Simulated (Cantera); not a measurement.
Charge: 1 mol SiC, a varied amount of CO₂, 23 mol N₂, at 1875 K and 1100 Pa.

These are equilibrium values from Cantera (NASA tables, ideal gas, pure condensed phases), not measurements of a reactor. Candidate condensed phases: C, Si, SiC, SiO₂, Si₂N₂O, Si₃N₄; 34 gas species. Kinetics and transport are ignored.

Task: At 0.071 mol CO₂, list the 4 most abundant gas species with their mole fractions, and the condensed phases.

Result: N₂ 0.994, CO 0.00470, SiO 0.00143, Si 0.000184. Condensed: SiC(s).
